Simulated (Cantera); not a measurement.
A counterflow diffusion flame at 3.00 bar, nozzles 20 mm apart: fuel side 100 % C2H6 at 375 K, oxidiser side 18.0 % O2, 82.0 % N2 at 475 K, fuel mass flux 1.1 times the oxidiser's; mixture-averaged transport, no radiation.

Computed with Cantera and GRI-Mech 3.0 (53 species, 325 reactions). GRI-Mech 3.0 has no aromatics or soot, which form on the fuel side of real flames. The maximum strain rate includes the flame's own expansion and is several times the mean.

x: mole fraction; the columns are a selection and need not sum to one.

```
oxidiser flux (kg/m²/s)  max strain (1/s)  mean strain (1/s)  T max (K)  peak x OH  peak x H  peak x NO  peak x CO  peak x C2H2
-----------------------  ----------------  -----------------  ---------  ---------  --------  ---------  ---------  -----------
0.75                                    …               31.4       2045    0.00435   0.00169   0.000195     0.0390       0.0354
0.97                                    …               40.7       2034    0.00444   0.00181   0.000189     0.0392       0.0341
1.2                                     …               50.3       2024    0.00451   0.00192   0.000184     0.0395       0.0329
1.6                                     …               67.1       2011    0.00459   0.00206   0.000176     0.0400       0.0314
2.1                                     …               88.0       1998    0.00465   0.00220   0.000166     0.0405       0.0299
2.7                                     …                113       1984    0.00468   0.00233   0.000155     0.0410       0.0284
3.5                                     …                147       1969    0.00468   0.00246   0.000143     0.0416       0.0268
4.5                                     …                189       1953    0.00464   0.00257   0.000129     0.0423       0.0251
5.8                                     …                243       1935    0.00457   0.00267   0.000114     0.0431       0.0233
7.4                                     …                310       1916    0.00446   0.00274    9.84e-5     0.0441       0.0215
```

### Question
Some entries are withheld; supply them.

### Answer

- 0.75, max strain (1/s): 196
- 0.97, max strain (1/s): 249
- 1.2, max strain (1/s): 304
- 1.6, max strain (1/s): 398
- 2.1, max strain (1/s): 513
- 2.7, max strain (1/s): 648
- 3.5, max strain (1/s): 824
- 4.5, max strain (1/s): 1040
- 5.8, max strain (1/s): 1310
- 7.4, max strain (1/s): 1630
